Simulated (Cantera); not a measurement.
What does this Cantera script print?

```python
import numpy as np
import cantera as ct

gas_names = """
    O2 SO2
""".split()
cond_names = """
    Fe(L) FeO(L) FeS(L) Fe2O3(s) Fe3O4(s)
""".split()


# ... load() reads the species with a 1 bar reference pressure and builds the phases ...
species = {s.name: s for s in load("nasa_gas.yaml", gas_names) + load("nasa_condensed.yaml", cond_names)}
T = 1825
g = {n: (s.thermo.h(T) - T * s.thermo.s(T)) / (ct.gas_constant * T * np.log(10)) for n, s in species.items()}
valid = cond_names  # the entries whose range holds T


def stable(la, lb):
    # potentials (over RT ln 10) of the two non-metals from log10 p(O2) and log10 p(SO2) in bar
    mu = {}
    mu["O"] = (g["O2"] + la) / 2
    mu["S"] = (g["SO2"] + lb - 2 * mu["O"]) / 1
    cost = {}
    for n in valid:
        c = species[n].composition
        cost[n] = (g[n] - sum(c.get(e, 0) * m for e, m in mu.items())) / c["Fe"]
    return min(cost, key=cost.get)


results = []
for lb in [0, -0.8, -1.6, -2.5, -3.3, -4.1, -4.9, -5.7, -6.5, -7.4, -8.2, -9]:
    row = [stable(la, lb) for la in [-7, -6.5, -6, -5.5, -5, -4.5, -4, -3.5, -3, -2.5, -2, -1.5, -1, -0.5, 0]]
    results.append(row)
    print(f"{lb:6.1f}  " + " ".join(f"{valid.index(n):x}" for n in row))
print("key: " + ", ".join(f"{i:x} {n}" for i, n in enumerate(valid)))
```

Output:

```
   0.0  2 2 1 1 1 1 4 4 4 4 4 4 4 4 4
  -0.8  2 1 1 1 1 1 4 4 4 4 4 4 4 4 4
  -1.6  1 1 1 1 1 1 4 4 4 4 4 4 4 4 4
  -2.5  1 1 1 1 1 1 4 4 4 4 4 4 4 4 4
  -3.3  1 1 1 1 1 1 4 4 4 4 4 4 4 4 4
  -4.1  1 1 1 1 1 1 4 4 4 4 4 4 4 4 4
  -4.9  1 1 1 1 1 1 4 4 4 4 4 4 4 4 4
  -5.7  1 1 1 1 1 1 4 4 4 4 4 4 4 4 4
  -6.5  1 1 1 1 1 1 4 4 4 4 4 4 4 4 4
  -7.4  1 1 1 1 1 1 4 4 4 4 4 4 4 4 4
  -8.2  1 1 1 1 1 1 4 4 4 4 4 4 4 4 4
  -9.0  1 1 1 1 1 1 4 4 4 4 4 4 4 4 4
key: 0 Fe(L), 1 FeO(L), 2 FeS(L), 3 Fe2O3(s), 4 Fe3O4(s)
```

Standard-state values (1 bar) from the NASA 1993 polynomials, evaluated with Cantera. FeO, FeS: taken at fixed stoichiometry.
